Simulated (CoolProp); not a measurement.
The fluid at 293.15 K and 0.0567 MPa (gas) is heated at constant pressure to 333 K. The same conditions are run with several fluids, on thermodynamics alone (safety and materials aside).

Model: reference Helmholtz-energy equation of state of each fluid (sulfur dioxide: Gao 2016; R1234ze(E): Thol 2016; R1233zd(E): Akasaka 2022; R1336mzz(E): Akasaka 2023; R152A: Outcalt 1996), in CoolProp.

```json
[
 {"fluid": "sulfur dioxide", "heat (kJ/kg)": "(withheld)", "final density (kg/m³)": "1.32"},
 {"fluid": "R1234ze(E)", "heat (kJ/kg)": "(withheld)", "final density (kg/m³)": "(withheld)"},
 {"fluid": "R1233zd(E)", "heat (kJ/kg)": "32.4", "final density (kg/m³)": "2.71"},
 {"fluid": "R1336mzz(E)", "heat (kJ/kg)": "(withheld)", "final density (kg/m³)": "(withheld)"},
 {"fluid": "R152A", "heat (kJ/kg)": "(withheld)", "final density (kg/m³)": "1.36"}
]
```

Task: What belongs in the gaps?

Result: 
- sulfur dioxide, heat (kJ/kg): 25.6
- R1234ze(E), heat (kJ/kg): 36.0
- R1234ze(E), final density (kg/m³): 2.36
- R1336mzz(E), heat (kJ/kg): 33.4
- R1336mzz(E), final density (kg/m³): 3.41
- R152A, heat (kJ/kg): 42.6
